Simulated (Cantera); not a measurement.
**Adiabatic ignition**

An adiabatic, constant-pressure homogeneous reactor starts with C₂H₄ : O₂ : N₂ = 1 : 4.17 : 15.7 (molar parts), at 1600 K and 0.260 bar.

Cantera simulation using GRI-Mech 3.0 (53 species, 325 reactions); the numbers are that mechanism's predictions, not measurements. GRI-Mech 3.0 was tuned for natural gas; its chemistry of ethylene as a main component is partial and can be far from experiment.

```
t (s)     T (K)  x C₂H₄    x O₂      x H₂     x CH₄     x HO₂      x CO
--------  -----  ------  ------  --------  --------  --------  --------
2.00e-6    1600  0.0479   0.200   2.25e-6  1.92e-12   1.54e-9   1.69e-9
4.55e-6    1600  0.0479   0.200   5.14e-6  3.12e-11   9.46e-9   1.08e-8
1.04e-5    1600  0.0479   0.200   1.17e-5  5.17e-10   7.01e-8   8.12e-8
2.36e-5    1600  0.0479   0.200   2.74e-5   1.35e-8   1.04e-6   1.22e-6
5.37e-5    1600  0.0474   0.199  0.000188   2.65e-6  0.000145  0.000188
0.000122   2312  <1e-12  0.0760   0.00821  2.08e-10   2.32e-6    0.0626
0.000278   2356  <1e-12  0.0663   0.00997    <1e-12   2.18e-6    0.0441
0.000632   2418  <1e-12  0.0659   0.00936    <1e-12   2.35e-6    0.0427
0.00144    2514  <1e-12  0.0649   0.00827    <1e-12   3.00e-6    0.0398
0.00328    2611  <1e-12  0.0631   0.00704    <1e-12   4.31e-6    0.0361
0.00746    2639  <1e-12  0.0606   0.00662    <1e-12   4.79e-6    0.0346
0.0170     2636  <1e-12  0.0585   0.00661    <1e-12   4.66e-6    0.0345
0.0386     2635  <1e-12  0.0579   0.00661    <1e-12   4.62e-6    0.0344
0.0879     2635  <1e-12  0.0579   0.00661    <1e-12   4.62e-6    0.0344
0.200      2635  <1e-12  0.0579   0.00661    <1e-12   4.62e-6    0.0344
```
x: mole fraction; the columns are a selection and need not sum to one.

```
Quantity                                                             Value
---------------------------------  ---------------------------------------
time of steepest temperature rise                                  94.8 µs
temperature at 0.200 s                                              2635 K
equilibrium temperature                                             2635 K
x(C₂H₄) at 0.200 s                   <1e-12 (gas-phase equilibrium <1e-12)
x(O₂) at 0.200 s                     0.0579 (gas-phase equilibrium 0.0579)
x(H₂) at 0.200 s                   0.00661 (gas-phase equilibrium 0.00661)
```
